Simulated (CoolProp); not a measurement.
A single-stage vapour-compression cycle with CF3OCH3 (HFE-143m): evaporating at 250.15 K (dew point), condensing at 304.15 K (bubble point), superheat 5 K, subcooling 0 K, compressor efficiency 0.65, no pressure losses. Each further row changes one setting.

Computed with CoolProp (reference Helmholtz-energy equation of state, Akasaka 2012).

```csv
case,cooling COP,pressure ratio,discharge temperature (K),refrigerating effect (kJ/kg),volumetric capacity (kJ/m³)
as stated,___,6.56,332.5,142,730
evaporating temperature 255.15 K,2.65,5.31,329.4,146,915
condensing temperature 299.15 K,2.62,___,326.4,150,768
subcooling 5 K,___,6.56,332.5,150,768
superheat 15 K,2.33,6.56,343.4,___,___
compressor efficiency 0.55,1.94,6.56,342.8,142,730
```

**Question.** Complete the blanks.

**Answer.** 
- as stated, cooling COP: 2.30
- condensing temperature 299.15 K, pressure ratio: 5.69
- subcooling 5 K, cooling COP: 2.42
- superheat 15 K, refrigerating effect (kJ/kg): 151
- superheat 15 K, volumetric capacity (kJ/m³): 741
